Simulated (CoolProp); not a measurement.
A single-stage vapour-compression cycle with the fluid: evaporating at 210.15 K (dew point), condensing at 272.15 K (bubble point), superheat 10 K, subcooling 5 K, compressor efficiency 0.6, no pressure losses. The same conditions are run with several fluids, on thermodynamics alone (safety and materials aside).

Values from CoolProp's reference Helmholtz-energy equation of state of each fluid (R404A: Lemmon 2003; R1234yf: Lemmon 2022; propane: Lemmon 2009; R13: Platzer 1990; ethane: Bücker 2006; ethylene: Smukala 2000). The equations of Platzer and Polt are older, rougher fits. Blends and air are pseudo-pure fits.

**Question.** Rank R404A, R1234yf, propane, R13, ethane, ethylene by cooling COP, highest first.

**Answer.** propane (1.63), R1234yf (1.60), R404A (1.54), ethane (1.44), R13 (1.40), ethylene (1.24)

```
fluid     pressure ratio  discharge temperature (K)  refrigerating effect (kJ/kg)  volumetric capacity (kJ/m³)
--------  --------------  -------------------------  ----------------------------  ---------------------------
R404A               14.8                      339.7                           145                          316
R1234yf             17.4                      325.7                           136                          150
propane             12.7                      350.0                           329                          293
R13                 7.80                      335.0                          87.2                         1310
ethane              6.94                      356.7                           305                         1800
ethylene            5.93                      370.6                           255                         2960
```
